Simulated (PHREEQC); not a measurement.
Predominance of Si at 25 °C: total Si 0.0001 mol/kgw, in an inert sodium salt; pH is set by adding NaOH or an inert acid, and the ionic strength runs from 0.0013 to 0.45 mol/kgw over the map. No CO2 enters from the air. The second axis is log10 of total F in mol/kgw; Si is present as Si, under 0.21 atm of O2. The run lets Quartz precipitate or redissolve, and no other solid.  Each point names the form that holds most of the Si.

Equilibrium calculation in PHREEQC: ion-association model, wateq4f.dat.

```
log total F | pH from 4 to 13 in steps of 0.75
    -1 | D D D A A A A A B B B B C
  -1.5 | D D A A A A A A B B B B C
    -2 | D A A A A A A A B B B B C
  -2.5 | A A A A A A A A B B B B C
    -3 | A A A A A A A A B B B B C
  -3.5 | A A A A A A A A B B B B C
    -4 | A A A A A A A A B B B B C
  -4.5 | A A A A A A A A B B B B C
    -5 | A A A A A A A A B B B B C
  -5.5 | A A A A A A A A B B B B C
    -6 | A A A A A A A A B B B B C
  -6.5 | A A A A A A A A B B B B C
    -7 | A A A A A A A A B B B B C
```

Key: A = H4SiO4 (aq), B = H3SiO4-, C = H2SiO4-2, D = SiF6-2.

Phases and species missing from the database can't appear, and slow reactions may keep a real system off this map. SiF6-2 is the database's only silicon fluoride.
